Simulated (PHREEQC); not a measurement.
Part of a PHREEQC output (ion-association model, phreeqc.dat) (species under 1e-09 mol/kgw left out):

```
Initial solution 1.

-----------------------------Solution composition------------------------------

	Elements           Molality       Moles

	C(4)              5.400e-02   5.400e-02
	Na                1.081e-01   1.081e-01
	P                 3.200e-05   3.200e-05
	S(6)              1.000e-03   1.000e-03

----------------------------Description of solution----------------------------

                                       pH  =  10.993      Charge balance
                                       pe  =   4.000
    Specific Conductance (µS/cm,  25°C)  = 7484
                        Density (g/cm³)  =   1.00301
                               Volume (L)  =   1.00283
                        Activity of water  =   0.998
                 Ionic strength (mol/kgw)  =   1.213e-01
                       Mass of water (kg)  =   1.000e+00
                 Total alkalinity (eq/kg)  =   1.061e-01
                       Total CO2 (mol/kg)  =   5.400e-02
                       Temperature (°C)  =  25.00
                  Electrical balance (eq)  =   3.023e-16
 Percent error, 100*(Cat-|An|)/(Cat+|An|)  =   0.00
                               Iterations  =  10
                                  Total H  = 1.110171e+02
                                  Total O  = 5.567367e+01

----------------------------Distribution of species----------------------------

                                               Log       Log       Log    mole V
   Species          Molality    Activity  Molality  Activity     Gamma  cm³/mol

   OH-             1.330e-03   9.931e-04    -2.876    -3.003    -0.127     -3.68
   H2O             5.551e+01   9.975e-01     1.744    -0.001     0.000     18.07
C(4)          5.400e-02
   CO3-2           3.160e-02   1.150e-02    -1.500    -1.939    -0.439     -4.02
   NaCO3-          1.909e-02   1.471e-02    -1.719    -1.832    -0.113     -0.16
   HCO3-           3.209e-03   2.492e-03    -2.494    -2.603    -0.110     25.26
   NaHCO3          9.367e-05   9.632e-05    -4.028    -4.016     0.012      1.80
   CO2             5.554e-08   5.711e-08    -7.255    -7.243     0.012     34.43
Na            1.081e-01
   Na+             8.877e-02   6.873e-02    -1.052    -1.163    -0.111     -1.05
   NaCO3-          1.909e-02   1.471e-02    -1.719    -1.832    -0.113     -0.16
   NaSO4-          1.341e-04   1.042e-04    -3.872    -3.982    -0.110     16.61
   NaHCO3          9.367e-05   9.632e-05    -4.028    -4.016     0.012      1.80
   NaHPO4-         1.552e-06   1.205e-06    -5.809    -5.919    -0.110     42.23
P             3.200e-05
   HPO4-2          2.546e-05   8.994e-06    -4.594    -5.046    -0.452      7.91
   PO4-3           4.983e-06   3.988e-07    -5.303    -6.399    -1.097    -20.67
   NaHPO4-         1.552e-06   1.205e-06    -5.809    -5.919    -0.110     42.23
   H2PO4-          1.896e-09   1.473e-09    -8.722    -8.832    -0.110     33.64
S(6)          1.000e-03
   SO4-2           8.659e-04   3.024e-04    -3.063    -3.519    -0.457     15.71
   NaSO4-          1.341e-04   1.042e-04    -3.872    -3.982    -0.110     16.61

------------------------------Saturation indices-------------------------------

  Phase               SI** log IAP   log K(298 K,   1 atm)

  CO2(g)           -5.78     -7.24   -1.47  CO2
  H2(g)           -30.03    -33.14   -3.10  H2
  H2O(g)           -1.50     -0.00    1.50  H2O
  O2(g)           -23.22    -26.11   -2.89  O2

**For a gas, SI = log10(fugacity). Fugacity = pressure * phi / 1 atm.
  For ideal gases, phi = 1.
```

Question: What share of the Na does its main species hold, and what mean charge does dissolved Na carry?

Answer: Na+ holds 82 % of the Na; over all its species the charge per Na is 0.64.

No solid was allowed to form. Rows of some solids may be left out of the saturation table. The pe isn't typed and stays at its default of 4, so the indices of metals, sulfur and redox gases mean little.
